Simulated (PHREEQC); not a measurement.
A solution holds 0.37 mol/kgw KHSO4 and 0.0035 mol/kgw SrBr2, at 25 °C. Closed to the air; pH follows from the charge balance.

All values are PHREEQC results (ion-association model, wateq4f.dat), not measurements.

```
quantity                  before     after
------------------------  ------  --------
pH                          1.02      2.55
ionic strength (mol/kgw)   0.552   0.00984
K+ (mol/kgw)               0.333   0.00365
HSO4- (mol/kgw)            0.244  0.000615
SO4-2 (mol/kgw)           0.0873   0.00303
KSO4- (mol/kgw)           0.0374   5.17e-5
```

### Question
Which change was made?
(A) temperature from 25 to 55 °C
(B) diluted 100-fold with water
(C) diluted 10-fold with water
(D) SrBr2 left out
(E) temperature from 25 to 65 °C

### Answer
B, diluted 100-fold with water

Precipitation was switched off in this run. Some of these states are supersaturated (in Celestite, for instance).
